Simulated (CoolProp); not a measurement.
R1234yf at 141.79 K and 1.31 MPa flows at 2.4 m/s in a round tube of 25 mm bore and 45 µm roughness, fully developed (64/Re and Nu = 3.66 if laminar; Colebrook and Gnielinski if turbulent). Each further row changes one setting.

The numbers come from the reference Helmholtz-energy equation of state, Lemmon 2022 in CoolProp.

| case | Reynolds number | Darcy friction factor | pressure drop (Pa/m) | heat-transfer coefficient (W/(m² K)) | mass flow (kg/h) |
|---|---|---|---|---|---|
| as stated | 27300 | 0.0281 | 4930 | 1780 | 6480 |
| velocity 4.8 m/s | 54600 | 0.0258 | ? | 3460 | 13000 |
| diameter 50 mm | 54600 | ? | 2060 | 1640 | ? |

What belongs in the gaps?


- velocity 4.8 m/s, pressure drop (Pa/m): 18200
- diameter 50 mm, Darcy friction factor: 0.0235
- diameter 50 mm, mass flow (kg/h): 25900

Viscosity comes from a separate model (Bell 2016), an estimate that may be off by 10 % or more. Thermal conductivity comes from a separate model (Perkins 2011).
